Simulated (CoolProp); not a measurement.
R1234ze(E) at 342.28 K and 0.425 MPa is compressed adiabatically to 1.17 MPa with isentropic efficiency 0.8. Each further row changes one setting.

The numbers come from the reference Helmholtz-energy equation of state, Thol 2016 in CoolProp.

```tsv
case	work (kJ/kg)	final temperature (K)	final density (kg/m³)
as stated	29.9	380.3	48.3
efficiency 1	23.9	374.8	49.4
efficiency 0.65	36.8	386.6	47.1
```
